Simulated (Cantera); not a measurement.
Feed: 1 mol CCl₄, a varied amount of H₂, at 1750 K and 39.0 mbar.

Cantera equilibrium calculation (NASA polynomials, part measured and part estimated; ideal gas, pure solids and liquids). Candidate condensed phases: C, C₆H₆, C₇H₈, C₈H₁₈; 91 gas species. Kinetics and transport are ignored.

x: gas mole fraction; n: condensed amount in mol.

```json
[
 {"n(H₂) (mol)": "0.09", "x HCl": "0.0576", "x Cl": "0.663", "x H₂": "6.21e-9", "x Cl₂": "0.279", "x H": "9.28e-8", "x C₂H₂ (acetylene)": "<1e-12", "x C₂Cl₂": "2.95e-5", "n C(graphite)": "1.000"},
 {"n(H₂) (mol)": "0.14", "x HCl": "0.0885", "x Cl": "0.647", "x H₂": "1.55e-8", "x Cl₂": "0.265", "x H": "1.47e-7", "x C₂H₂ (acetylene)": "1.78e-12", "x C₂Cl₂": "2.80e-5", "n C(graphite)": "1.000"},
 {"n(H₂) (mol)": "0.21", "x HCl": "0.131", "x Cl": "0.623", "x H₂": "3.64e-8", "x Cl₂": "0.246", "x H": "2.25e-7", "x C₂H₂ (acetylene)": "4.18e-12", "x C₂Cl₂": "2.60e-5", "n C(graphite)": "1.000"},
 {"n(H₂) (mol)": "0.32", "x HCl": "0.195", "x Cl": "0.587", "x H₂": "9.10e-8", "x Cl₂": "0.218", "x H": "3.55e-7", "x C₂H₂ (acetylene)": "1.05e-11", "x C₂Cl₂": "2.31e-5", "n C(graphite)": "1.000"},
 {"n(H₂) (mol)": "0.49", "x HCl": "…", "x Cl": "…", "x H₂": "…", "x Cl₂": "…", "x H": "…", "x C₂H₂ (acetylene)": "…", "x C₂Cl₂": "…", "n C(graphite)": "1.000"},
 {"n(H₂) (mol)": "0.74", "x HCl": "0.418", "x Cl": "0.452", "x H₂": "7.04e-7", "x Cl₂": "0.130", "x H": "9.88e-7", "x C₂H₂ (acetylene)": "8.09e-11", "x C₂Cl₂": "1.37e-5", "n C(graphite)": "1.000"},
 {"n(H₂) (mol)": "1.1", "x HCl": "…", "x Cl": "…", "x H₂": "…", "x Cl₂": "…", "x H": "…", "x C₂H₂ (acetylene)": "…", "x C₂Cl₂": "…", "n C(graphite)": "1.000"},
 {"n(H₂) (mol)": "1.7", "x HCl": "0.859", "x Cl": "0.130", "x H₂": "3.59e-5", "x Cl₂": "0.0107", "x H": "7.06e-6", "x C₂H₂ (acetylene)": "4.13e-9", "x C₂Cl₂": "1.14e-6", "n C(graphite)": "1.000"},
 {"n(H₂) (mol)": "2.6", "x HCl": "0.866", "x Cl": "0.00217", "x H₂": "0.131", "x Cl₂": "2.99e-6", "x H": "0.000426", "x C₂H₂ (acetylene)": "1.51e-5", "x C₂Cl₂": "3.16e-10", "n C(graphite)": "1.000"},
 {"n(H₂) (mol)": "4", "x HCl": "0.665", "x Cl": "0.00105", "x H₂": "0.333", "x Cl₂": "6.94e-7", "x H": "0.000680", "x C₂H₂ (acetylene)": "3.83e-5", "x C₂Cl₂": "7.34e-11", "n C(graphite)": "1.000"},
 {"n(H₂) (mol)": "6.1", "x HCl": "0.493", "x Cl": "0.000630", "x H₂": "0.506", "x Cl₂": "2.51e-7", "x H": "0.000837", "x C₂H₂ (acetylene)": "5.81e-5", "x C₂Cl₂": "2.66e-11", "n C(graphite)": "0.999"}
]
```

**Question.** Some entries are withheld; supply them.

**Answer.** 
- 1.1, x HCl: 0.590
- 1.1, x Cl: 0.338
- 1.1, x H₂: 2.51e-6
- 1.1, x Cl₂: 0.0723
- 1.1, x H: 1.87e-6
- 1.1, x C₂H₂ (acetylene): 2.89e-10
- 1.1, x C₂Cl₂: 7.65e-6
- 0.49, x HCl: 0.289
- 0.49, x Cl: 0.532
- 0.49, x H₂: 2.44e-7
- 0.49, x Cl₂: 0.179
- 0.49, x H: 5.81e-7
- 0.49, x C₂H₂ (acetylene): 2.80e-11
- 0.49, x C₂Cl₂: 1.89e-5
